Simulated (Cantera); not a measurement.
**Dilute partial oxidation**

A perfectly stirred reactor is fed with C2H6 : O2 : N2 = 0.0098 : 0.033 : 1 (molar parts), at 7.10 bar; it is held at 1125 K, and followed from long to short residence time.

Computed with Cantera and GRI-Mech 3.0 (53 species, 325 reactions). The temperature is held fixed by assumption; the heat of reaction is taken as removed at once.

```
τ (s)     x C2H6      x O2      x OH     x CO2    x H2O2   x CH2CO
------  --------  --------  --------  --------  --------  --------
1.7      2.92e-5  0.000861   1.83e-7    0.0159   1.17e-7   1.24e-5
0.76     4.50e-5   0.00143   2.84e-7    0.0151   3.08e-7   1.96e-5
0.33     7.29e-5   0.00237   4.25e-7    0.0137   8.32e-7   3.26e-5
0.14    0.000124   0.00385   6.14e-7    0.0118   2.25e-6   5.61e-5
0.063   0.000210   0.00583   8.35e-7   0.00959   5.55e-6   9.40e-5
0.028   0.000364   0.00854   1.11e-6   0.00702   1.35e-5  0.000158
0.012   0.000664    0.0123   1.44e-6   0.00436   3.35e-5  0.000265
0.0053   0.00125    0.0170   1.70e-6   0.00213   7.71e-5  0.000402
0.0023   0.00298    0.0243   1.36e-6  0.000417  0.000151  0.000438
0.0010   0.00939    0.0316  8.48e-10  1.17e-10   1.70e-7  8.09e-10
```
x: mole fraction; the columns are a selection and need not sum to one.
